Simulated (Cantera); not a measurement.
Predominance diagram of Fe at 1400 K against the partial pressures of O2 and SO2 (log10, bar). Cantera with NASA thermochemical tables; ideal gases at 1 bar, condensed phases pure. Candidates: Fe(γ), FeO(s), FeS(s), Fe2O3(s), Fe3O4(s). Only these pure phases compete in this equilibrium. FeO, FeS: taken at fixed stoichiometry.

Question: Which phase is stable at these pairs, and which metal-bearing vapour leads over it? (-10.4, -11.7); (-10.4, -3.3); (-4.7, -3.3); (-18.9, -13.3); (-14.6, -8.3); (-6.1, -15); (-1.8, 0)

Answer: 
```json
[
 {"log p(O2)": "-10.4", "log p(SO2)": "-11.7", "phase": "FeO(s)", "chief vapour": "Fe", "log p (bar)": "-9.4"},
 {"log p(O2)": "-10.4", "log p(SO2)": "-3.3", "phase": "FeO(s)", "chief vapour": "Fe", "log p (bar)": "-9.4"},
 {"log p(O2)": "-4.7", "log p(SO2)": "-3.3", "phase": "Fe3O4(s)", "chief vapour": "FeO", "log p (bar)": "-11.6"},
 {"log p(O2)": "-18.9", "log p(SO2)": "-13.3", "phase": "Fe(γ)", "chief vapour": "Fe", "log p (bar)": "-7.8"},
 {"log p(O2)": "-14.6", "log p(SO2)": "-8.3", "phase": "Fe(γ)", "chief vapour": "Fe", "log p (bar)": "-7.8"},
 {"log p(O2)": "-6.1", "log p(SO2)": "-15", "phase": "Fe3O4(s)", "chief vapour": "FeO", "log p (bar)": "-11.4"},
 {"log p(O2)": "-1.8", "log p(SO2)": "0", "phase": "Fe2O3(s)", "chief vapour": "FeO", "log p (bar)": "-12.3"}
]
```
